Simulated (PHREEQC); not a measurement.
Part of a PHREEQC output (ion-association model, phreeqc.dat) (species under 1e-09 mol/kgw left out):

```
Initial solution 1.

-----------------------------Solution composition------------------------------

	Elements           Molality       Moles

	C(4)              8.600e-04   8.600e-04
	Na                8.600e-04   8.600e-04

----------------------------Description of solution----------------------------

                                       pH  =   8.312      Charge balance
                                       pe  =   4.000
    Specific Conductance (µS/cm,  20°C)  = 70
                        Density (g/cm³)  =   0.99826
                               Volume (L)  =   1.00182
                        Activity of water  =   1.000
                 Ionic strength (mol/kgw)  =   8.676e-04
                       Mass of water (kg)  =   1.000e+00
                 Total alkalinity (eq/kg)  =   8.600e-04
                       Total CO2 (mol/kg)  =   8.600e-04
                       Temperature (°C)  =  20.00
                  Electrical balance (eq)  =   5.535e-17
 Percent error, 100*(Cat-|An|)/(Cat+|An|)  =   0.00
                               Iterations  =   6
                                  Total H  = 1.110133e+02
                                  Total O  = 5.550879e+01

----------------------------Distribution of species----------------------------

                                               Log       Log       Log    mole V
   Species          Molality    Activity  Molality  Activity     Gamma  cm³/mol

   OH-             1.453e-06   1.405e-06    -5.838    -5.852    -0.014     -4.33
   H+              5.027e-09   4.871e-09    -8.299    -8.312    -0.014      0.00
   H2O             5.551e+01   1.000e+00     1.744    -0.000     0.000     18.05
C(4)          8.600e-04
   HCO3-           8.419e-04   8.149e-04    -3.075    -3.089    -0.014     24.28
   CO2             9.562e-06   9.564e-06    -5.019    -5.019     0.000     34.19
   CO3-2           8.027e-06   7.046e-06    -5.095    -5.152    -0.057     -5.75
   NaHCO3          3.922e-07   3.923e-07    -6.406    -6.406     0.000      1.80
   NaCO3-          8.727e-08   8.443e-08    -7.059    -7.073    -0.014     -1.54
Na            8.600e-04
   Na+             8.595e-04   8.318e-04    -3.066    -3.080    -0.014     -1.76
   NaHCO3          3.922e-07   3.923e-07    -6.406    -6.406     0.000      1.80
   NaCO3-          8.727e-08   8.443e-08    -7.059    -7.073    -0.014     -1.54

------------------------------Saturation indices-------------------------------

  Phase               SI** log IAP   log K(293 K,   1 atm)

  CO2(g)           -3.61     -5.02   -1.41  CO2
  H2(g)           -24.66    -27.75   -3.09  H2
  H2O(g)           -1.63     -0.00    1.63  H2O
  O2(g)           -35.66    -38.52   -2.85  O2

**For a gas, SI = log10(fugacity). Fugacity = pressure * phi / 1 atm.
  For ideal gases, phi = 1.
```

Question: What share of the C does its main species hold, and what mean charge does dissolved C carry?

Answer: HCO3- holds 98 % of the C; over all its species the charge per C is -1.00.

This is a speciation only: nothing precipitates in the calculation. Species that the database lacks are ignored. Rows of some solids may be left out of the saturation table. The pe isn't typed and stays at its default of 4, so the indices of metals, sulfur and redox gases mean little.
